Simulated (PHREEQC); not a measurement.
Part of a PHREEQC output (ion-association model, wateq4f.dat) (species under 1e-09 mol/kgw left out):

```
Initial solution 1.

-----------------------------Solution composition------------------------------

	Elements           Molality       Moles

	F                 2.240e-02   2.240e-02
	N(-3)             9.800e-03   9.800e-03
	P                 3.900e-04   3.900e-04
	Si                1.400e-03   1.400e-03

----------------------------Description of solution----------------------------

                                       pH  =   3.185      Charge balance
                                       pe  =   4.000
                        Activity of water  =   1.000
                 Ionic strength (mol/kgw)  =   1.192e-02
                       Mass of water (kg)  =   1.000e+00
                 Total alkalinity (eq/kg)  =  -1.299e-02
                       Temperature (°C)  =  25.00
                  Electrical balance (eq)  =  -7.416e-17
 Percent error, 100*(Cat-|An|)/(Cat+|An|)  =  -0.00
                               Iterations  =  11
                                  Total H  = 1.110598e+02
                                  Total O  = 5.550778e+01

----------------------------Distribution of species----------------------------

                                               Log       Log       Log    mole V
   Species          Molality    Activity  Molality  Activity     Gamma  cm³/mol

   H+              7.193e-04   6.528e-04    -3.143    -3.185    -0.042      0.00
   H2O             5.551e+01   9.996e-01     1.744    -0.000     0.000     18.07
F             2.240e-02
   F-              7.187e-03   6.413e-03    -2.143    -2.193    -0.049     (0)
   HF              6.262e-03   6.279e-03    -2.203    -2.202     0.001     (0)
   SiF6-2          1.400e-03   9.063e-04    -2.854    -3.043    -0.189     (0)
   HF2-            1.732e-04   1.545e-04    -3.762    -3.811    -0.049     (0)
   H2F2            1.025e-04   1.027e-04    -3.989    -3.988     0.001     (0)
N(-3)         9.800e-03
   NH4+            9.800e-03   8.767e-03    -2.009    -2.057    -0.048     (0)
   NH3             7.653e-09   7.653e-09    -8.116    -8.116     0.000     (0)
P             3.900e-04
   H2PO4-          3.590e-04   3.225e-04    -3.445    -3.492    -0.047     (0)
   H3PO4           3.091e-05   3.100e-05    -4.510    -4.509     0.001     (0)
   HPO4-2          4.738e-08   3.067e-08    -7.324    -7.513    -0.189     (0)
Si            1.400e-03
   SiF6-2          1.400e-03   9.063e-04    -2.854    -3.043    -0.189     (0)
   H4SiO4          4.716e-08   4.729e-08    -7.326    -7.325     0.001     (0)

------------------------------Saturation indices-------------------------------

  Phase               SI** log IAP   log K(298 K,   1 atm)

  Chalcedony       -3.77     -7.32   -3.55  SiO2
  Cristobalite     -3.74     -7.32   -3.59  SiO2
  H2(g)           -14.37    -17.52   -3.15  H2
  H2O(g)           -1.51     -0.00    1.51  H2O
  NH3(g)           -9.89     -8.12    1.77  NH3
  O2(g)           -54.45    -57.34   -2.89  O2
  Quartz           -3.34     -7.32   -3.98  SiO2
  Silicagel        -4.31     -7.32   -3.02  SiO2
  SiO2(a)          -4.61     -7.32   -2.71  SiO2

**For a gas, SI = log10(fugacity). Fugacity = pressure * phi / 1 atm.
  For ideal gases, phi = 1.
```

**Question.** What share of the F does its main species hold, and what mean charge does dissolved F carry?

**Answer.** SiF6-2 holds 37 % of the F; over all its species the charge per F is -0.45.

This is a speciation only: nothing precipitates in the calculation. H3PO4, which wateq4f.dat lacks, is added to it with the constant of phreeqc.dat. SiF6-2 is the database's only silicon fluoride. Rows of some solids may be left out of the saturation table. The pe isn't typed and stays at its default of 4, so the indices of metals, sulfur and redox gases mean little.
